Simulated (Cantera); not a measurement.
An adiabatic, constant-pressure homogeneous reactor starts with CH4 : O2 : N2 = 1 : 1.82 : 6.84 (molar parts), equivalence ratio 1.1, at 1450 K and 1.00 bar.

Computed with Cantera and GRI-Mech 3.0 (53 species, 325 reactions).

x: mole fraction; the columns are a selection and need not sum to one.

| t (s) | T (K) | x CH4 | x O2 | x H2O2 | x CH2O | x CO2 | x C2H6 |
|---|---|---|---|---|---|---|---|
| 4.00e-6 | 1450 | 0.104 | 0.188 | 1.50e-9 | … | <1e-12 | 2.13e-12 |
| 1.14e-5 | 1450 | 0.104 | 0.188 | 9.56e-9 | … | <1e-12 | 5.59e-11 |
| 3.24e-5 | 1450 | 0.104 | 0.188 | 4.46e-8 | … | 1.67e-11 | 1.57e-9 |
| 9.24e-5 | 1450 | 0.104 | 0.188 | 1.34e-7 | … | 5.38e-10 | 5.85e-8 |
| 0.000263 | 1450 | 0.103 | 0.188 | 2.17e-7 | … | 2.78e-8 | 3.37e-6 |
| 0.000750 | 1452 | 0.103 | 0.188 | 4.99e-7 | … | 1.14e-6 | 0.000122 |
| 0.00213 | 2519 | <1e-12 | 0.0198 | 1.43e-7 | 4.26e-10 | 0.0415 | <1e-12 |
| 0.00608 | 2734 | <1e-12 | 0.0121 | 1.94e-7 | 4.91e-10 | 0.0480 | <1e-12 |
| 0.0173 | 2733 | <1e-12 | 0.0119 | 1.93e-7 | 4.93e-10 | 0.0479 | <1e-12 |
| 0.0493 | 2733 | <1e-12 | 0.0119 | 1.93e-7 | 4.93e-10 | 0.0479 | <1e-12 |
| 0.140 | 2733 | <1e-12 | 0.0119 | 1.93e-7 | 4.93e-10 | 0.0479 | <1e-12 |
| 0.400 | 2733 | <1e-12 | 0.0119 | 1.93e-7 | 4.93e-10 | 0.0479 | <1e-12 |

**Question.** What belongs in the gaps?

**Answer.** 
- 4.00e-6, x CH2O: 2.43e-9
- 1.14e-5, x CH2O: 2.16e-8
- 3.24e-5, x CH2O: 2.00e-7
- 9.24e-5, x CH2O: 2.19e-6
- 0.000263, x CH2O: 2.97e-5
- 0.000750, x CH2O: 0.000330
